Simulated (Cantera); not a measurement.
A Cantera script and what it prints.

```python
import numpy as np
import cantera as ct

gas_names = """
    O2 SO2
""".split()
cond_names = """
    Fe(c) FeO(s) FeS(c) Fe2O3(s) Fe3O4(s)
""".split()


# ... load() reads the species with a 1 bar reference pressure and builds the phases ...
species = {s.name: s for s in load("nasa_gas.yaml", gas_names) + load("nasa_condensed.yaml", cond_names)}
T = 1200
g = {n: (s.thermo.h(T) - T * s.thermo.s(T)) / (ct.gas_constant * T * np.log(10)) for n, s in species.items()}
valid = cond_names  # the entries whose range holds T


def stable(la, lb):
    # potentials (over RT ln 10) of the two non-metals from log10 p(O2) and log10 p(SO2) in bar
    mu = {}
    mu["O"] = (g["O2"] + la) / 2
    mu["S"] = (g["SO2"] + lb - 2 * mu["O"]) / 1
    cost = {}
    for n in valid:
        c = species[n].composition
        cost[n] = (g[n] - sum(c.get(e, 0) * m for e, m in mu.items())) / c["Fe"]
    return min(cost, key=cost.get)


results = []
for lb in [0, -1.2, -2.4, -3.6, -4.8, -6, -7.2, -8.4, -9.6, -10.8, -12]:
    row = [stable(la, lb) for la in [-13, -12, -11, -10, -9, -8, -7, -6, -5, -4, -3, -2, -1, 0, 1]]
    results.append(row)
    print(f"{lb:6.1f}  " + " ".join(f"{valid.index(n):x}" for n in row))
print("key: " + ", ".join(f"{i:x} {n}" for i, n in enumerate(valid)))
```

Result:

```
   0.0  2 2 4 4 4 4 4 3 3 3 3 3 3 3 3
  -1.2  2 4 4 4 4 4 4 3 3 3 3 3 3 3 3
  -2.4  2 4 4 4 4 4 4 3 3 3 3 3 3 3 3
  -3.6  1 4 4 4 4 4 4 3 3 3 3 3 3 3 3
  -4.8  1 4 4 4 4 4 4 3 3 3 3 3 3 3 3
  -6.0  1 4 4 4 4 4 4 3 3 3 3 3 3 3 3
  -7.2  1 4 4 4 4 4 4 3 3 3 3 3 3 3 3
  -8.4  1 4 4 4 4 4 4 3 3 3 3 3 3 3 3
  -9.6  1 4 4 4 4 4 4 3 3 3 3 3 3 3 3
 -10.8  1 4 4 4 4 4 4 3 3 3 3 3 3 3 3
 -12.0  1 4 4 4 4 4 4 3 3 3 3 3 3 3 3
key: 0 Fe(c), 1 FeO(s), 2 FeS(c), 3 Fe2O3(s), 4 Fe3O4(s)
```

Standard-state values (1 bar) from the NASA 1993 polynomials, evaluated with Cantera. FeO, FeS: taken at fixed stoichiometry. Part of the grid cannot be reached: there another gas would pass 10 bar, or a non-metal would condense.
